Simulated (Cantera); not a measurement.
A freely propagating, adiabatic, planar premixed flame of C2H4 : O2 : N2 = 1 : 3.16 : 11.9 (molar parts), equivalence ratio 0.95, unburnt at 550 K and 1.00 bar; multicomponent transport, grid criteria slope 0.08 and curve 0.16, no radiation.

Cantera simulation using GRI-Mech 3.0 (53 species, 325 reactions); the numbers are that mechanism's predictions, not measurements. GRI-Mech 3.0 was tuned for natural gas; its chemistry of ethylene as a main component is partial and can be far from experiment. Burning velocities carry a grid error of a few per cent, more on coarse grids.

Problem. Predict: laminar burning velocity; thermal thickness; peak x(HCO); peak x(CH2O); peak x(CH3).

Solution. 
- laminar burning velocity = 218 cm/s
- thermal thickness = 0.245 mm
- peak x(HCO) = 0.000151
- peak x(CH2O) = 0.00180
- peak x(CH3) = 0.00104
